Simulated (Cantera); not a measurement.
Input (Python, Cantera) and output of one run.

```python
import numpy as np
import cantera as ct

gas_names = [...]  # 151 gases of nasa_gas.yaml made of C, H, N, O, Si
cond_names = """
    C(gr) C6H6(L) C7H8(L) C8H18(L),n-octa H2O(s) H2O(L) Si(cr) Si(L) SiC(b) SiO2(Lqz) SiO2(hqz) SiO2(L)
    Si2N2O(s) Si3N4(a)
""".split()


# ... load() reads the species with a 1 bar reference pressure and builds the phases ...
atoms = {
    'Si3N4': {'Si': 3, 'N': 4},
    'CO2': {'C': 1, 'O': 2},
    'H2': {'H': 2},
}
top_T = {'C(gr)': 4500, 'SiC(b)': 3050, 'Si2N2O(s)': 2100, 'Si3N4(a)': 2400}  # K; cautious upper limits of use, not melting points


# ... equilibrate(T, P, feed) seeds the gas with the atoms and calls Mixture.equilibrate('TP', solver="vcs", rtol=1e-11, max_steps=5000) ...
results = []
P = 4200  # Pa
for T in [1073, 1173, 1273, 1373, 1473, 1573, 1673, 1773, 1873, 1973, 2073, 2173]:
    for m in [0.071, 0.12, 0.17, 0.22, 0.27, 0.31, 0.36, 0.41, 0.46]:
        feed = {'Si3N4': 1, 'CO2': m, 'H2': 1.1}  # mol
        mix = equilibrate(T, P, feed)
        results.append((T, P, feed, dict(zip(mix.species_names, mix.species_moles))))

for T, P, feed, n in results:
    print(f"{T:7g} {feed['CO2']:10.4g}  " + (" + ".join(c for c in cond_names if n.get(c, 0) > 1e-12) or "gas only"))
```

Result:

```
   1073      0.071  C(gr) + Si2N2O(s) + Si3N4(a)
   1073       0.12  C(gr) + Si2N2O(s) + Si3N4(a)
   1073       0.17  C(gr) + Si2N2O(s) + Si3N4(a)
   1073       0.22  C(gr) + Si2N2O(s) + Si3N4(a)
   1073       0.27  C(gr) + Si2N2O(s) + Si3N4(a)
   1073       0.31  C(gr) + Si2N2O(s) + Si3N4(a)
   1073       0.36  C(gr) + Si2N2O(s) + Si3N4(a)
   1073       0.41  C(gr) + Si2N2O(s) + Si3N4(a)
   1073       0.46  C(gr) + Si2N2O(s) + Si3N4(a)
   1173      0.071  C(gr) + Si2N2O(s) + Si3N4(a)
   1173       0.12  C(gr) + Si2N2O(s) + Si3N4(a)
   1173       0.17  C(gr) + Si2N2O(s) + Si3N4(a)
   1173       0.22  C(gr) + Si2N2O(s) + Si3N4(a)
   1173       0.27  C(gr) + Si2N2O(s) + Si3N4(a)
   1173       0.31  C(gr) + Si2N2O(s) + Si3N4(a)
   1173       0.36  C(gr) + Si2N2O(s) + Si3N4(a)
   1173       0.41  C(gr) + Si2N2O(s) + Si3N4(a)
   1173       0.46  C(gr) + Si2N2O(s) + Si3N4(a)
   1273      0.071  C(gr) + SiC(b) + Si2N2O(s) + Si3N4(a)
   1273       0.12  C(gr) + Si2N2O(s) + Si3N4(a)
   1273       0.17  C(gr) + Si2N2O(s) + Si3N4(a)
   1273       0.22  C(gr) + Si2N2O(s) + Si3N4(a)
   1273       0.27  C(gr) + Si2N2O(s) + Si3N4(a)
   1273       0.31  C(gr) + Si2N2O(s) + Si3N4(a)
   1273       0.36  C(gr) + Si2N2O(s) + Si3N4(a)
   1273       0.41  C(gr) + Si2N2O(s) + Si3N4(a)
   1273       0.46  C(gr) + Si2N2O(s) + Si3N4(a)
   1373      0.071  SiC(b) + Si2N2O(s) + Si3N4(a)
   1373       0.12  SiC(b) + Si2N2O(s) + Si3N4(a)
   1373       0.17  SiC(b) + Si2N2O(s) + Si3N4(a)
   1373       0.22  SiC(b) + Si2N2O(s) + Si3N4(a)
   1373       0.27  SiC(b) + Si2N2O(s) + Si3N4(a)
   1373       0.31  C(gr) + SiC(b) + Si2N2O(s) + Si3N4(a)
   1373       0.36  C(gr) + SiC(b) + Si2N2O(s) + Si3N4(a)
   1373       0.41  C(gr) + SiC(b) + Si2N2O(s) + Si3N4(a)
   1373       0.46  C(gr) + SiC(b) + Si2N2O(s) + Si3N4(a)
   1473      0.071  SiC(b) + Si2N2O(s) + Si3N4(a)
   1473       0.12  SiC(b) + Si2N2O(s) + Si3N4(a)
   1473       0.17  SiC(b) + Si2N2O(s) + Si3N4(a)
   1473       0.22  SiC(b) + Si2N2O(s) + Si3N4(a)
   1473       0.27  SiC(b) + Si2N2O(s) + Si3N4(a)
   1473       0.31  SiC(b) + Si2N2O(s) + Si3N4(a)
   1473       0.36  SiC(b) + Si2N2O(s) + Si3N4(a)
   1473       0.41  SiC(b) + Si2N2O(s) + Si3N4(a)
   1473       0.46  SiC(b) + Si2N2O(s) + Si3N4(a)
   1573      0.071  SiC(b) + Si2N2O(s) + Si3N4(a)
   1573       0.12  SiC(b) + Si2N2O(s) + Si3N4(a)
   1573       0.17  SiC(b) + Si2N2O(s) + Si3N4(a)
   1573       0.22  SiC(b) + Si2N2O(s) + Si3N4(a)
   1573       0.27  SiC(b) + Si2N2O(s) + Si3N4(a)
   1573       0.31  SiC(b) + Si2N2O(s) + Si3N4(a)
   1573       0.36  SiC(b) + Si2N2O(s) + Si3N4(a)
   1573       0.41  SiC(b) + Si2N2O(s) + Si3N4(a)
   1573       0.46  SiC(b) + Si2N2O(s) + Si3N4(a)
   1673      0.071  SiC(b) + Si2N2O(s) + Si3N4(a)
   1673       0.12  SiC(b) + Si2N2O(s) + Si3N4(a)
   1673       0.17  SiC(b) + Si2N2O(s) + Si3N4(a)
   1673       0.22  SiC(b) + Si2N2O(s) + Si3N4(a)
   1673       0.27  SiC(b) + Si2N2O(s) + Si3N4(a)
   1673       0.31  SiC(b) + Si2N2O(s) + Si3N4(a)
   1673       0.36  SiC(b) + Si2N2O(s) + Si3N4(a)
   1673       0.41  SiC(b) + Si2N2O(s) + Si3N4(a)
   1673       0.46  SiC(b) + Si2N2O(s) + Si3N4(a)
   1773      0.071  Si(L) + SiC(b) + Si2N2O(s) + Si3N4(a)
   1773       0.12  Si(L) + SiC(b) + Si2N2O(s) + Si3N4(a)
   1773       0.17  SiC(b) + Si2N2O(s) + Si3N4(a)
   1773       0.22  SiC(b) + Si2N2O(s) + Si3N4(a)
   1773       0.27  SiC(b) + Si2N2O(s) + Si3N4(a)
   1773       0.31  SiC(b) + Si2N2O(s) + Si3N4(a)
   1773       0.36  SiC(b) + Si2N2O(s) + Si3N4(a)
   1773       0.41  SiC(b) + Si2N2O(s) + Si3N4(a)
   1773       0.46  SiC(b) + Si2N2O(s) + Si3N4(a)
   1873      0.071  Si(L) + SiC(b) + Si2N2O(s)
   1873       0.12  Si(L) + SiC(b) + Si2N2O(s)
   1873       0.17  Si(L) + SiC(b) + Si2N2O(s)
   1873       0.22  Si(L) + SiC(b) + Si2N2O(s)
   1873       0.27  Si(L) + SiC(b) + Si2N2O(s)
   1873       0.31  Si(L) + SiC(b) + Si2N2O(s)
   1873       0.36  Si(L) + SiC(b) + Si2N2O(s)
   1873       0.41  Si(L) + SiC(b) + Si2N2O(s)
   1873       0.46  Si(L) + SiC(b) + Si2N2O(s)
   1973      0.071  Si(L) + SiC(b)
   1973       0.12  Si(L) + SiC(b)
   1973       0.17  Si(L) + SiC(b)
   1973       0.22  Si(L) + SiC(b)
   1973       0.27  Si(L) + SiC(b)
   1973       0.31  Si(L) + SiC(b)
   1973       0.36  Si(L) + SiC(b)
   1973       0.41  Si(L) + SiC(b)
   1973       0.46  Si(L) + SiC(b)
   2073      0.071  Si(L) + SiC(b)
   2073       0.12  Si(L) + SiC(b)
   2073       0.17  Si(L) + SiC(b)
   2073       0.22  Si(L) + SiC(b)
   2073       0.27  Si(L) + SiC(b)
   2073       0.31  Si(L) + SiC(b)
   2073       0.36  Si(L) + SiC(b)
   2073       0.41  Si(L) + SiC(b)
   2073       0.46  Si(L) + SiC(b)
   2173      0.071  Si(L) + SiC(b)
   2173       0.12  Si(L) + SiC(b)
   2173       0.17  Si(L) + SiC(b)
   2173       0.22  Si(L) + SiC(b)
   2173       0.27  Si(L) + SiC(b)
   2173       0.31  Si(L) + SiC(b)
   2173       0.36  Si(L) + SiC(b)
   2173       0.41  Si(L) + SiC(b)
   2173       0.46  Si(L) + SiC(b)
```

These are equilibrium values from Cantera (NASA tables, ideal gas, pure condensed phases), not measurements of a reactor. Mutual solubility and eutectic melting of coexisting phases are not modelled.
